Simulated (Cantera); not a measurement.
Feed: 1 mol C2F6, 0.035 mol H2, equilibrated at 2898.15 K and 75.0 Torr.

These are equilibrium values from Cantera (NASA tables, ideal gas, pure condensed phases), not measurements of a reactor. Candidate condensed phases: C, C6H6, C7H8, C8H18; 95 gas species. The feed counts by its element totals alone. Gases not in the tables: C2F6 and larger saturated fluorocarbons. The numbers say what is thermodynamically allowed, not how fast it happens.

Base state: F 0.579, CF2 0.341, CF 0.0538, HF 0.0159, CF3 0.00494, CF4 0.00369, C3 0.00101, C 0.000186 (mole fractions); condensed: C(graphite).

Question: What changes in the equilibrium state with this change: pressure from 75.0 Torr to 11.3 Torr?

Answer: 
```tsv
species	before	after
F	0.579	0.805
CF2	0.341	0.0986
CF	0.0538	0.0747
HF	0.0159	0.0127
CF4	0.00369	4.64e-5
CF3	0.00494	0.000298
C	0.000186	0.00124
C3	0.00101	0.00675
C4	2.53e-6	1.69e-5
C(graphite), mol	0.205	0.915
```

Question: What changes in the equilibrium state with this change: C2F6 replaced by c-C4F8?

Answer: 
| species | before | after |
|---|---|---|
| F | 0.579 | 0.581 |
| CF2 | 0.341 | 0.343 |
| CF | 0.0538 | 0.0540 |
| HF | 0.0159 | 0.0119 |
| H | 1.83e-5 | 1.37e-5 |
| CF4 | 0.00369 | 0.00373 |
| CF3 | 0.00494 | 0.00498 |
| C2F2 | 0.000142 | 0.000143 |
| C(graphite), mol | 0.205 | 1.60 |

Question: What changes in the equilibrium state with this change: temperature from 2898.15 K to 2998.15 K?

Answer: 
```json
[
 {"species": "F", "before": "0.579", "after": "0.647"},
 {"species": "CF2", "before": "0.341", "after": "0.256"},
 {"species": "CF", "before": "0.0538", "after": "0.0746"},
 {"species": "HF", "before": "0.0159", "after": "0.0147"},
 {"species": "C5", "before": "1.35e-5", "after": "5.57e-5"},
 {"species": "C4", "before": "2.53e-6", "after": "1.03e-5"},
 {"species": "CF4", "before": "0.00369", "after": "0.000991"},
 {"species": "C2", "before": "0.000101", "after": "0.000311"},
 {"species": "C(graphite), mol", "before": "0.205", "after": "0.358"}
]
```
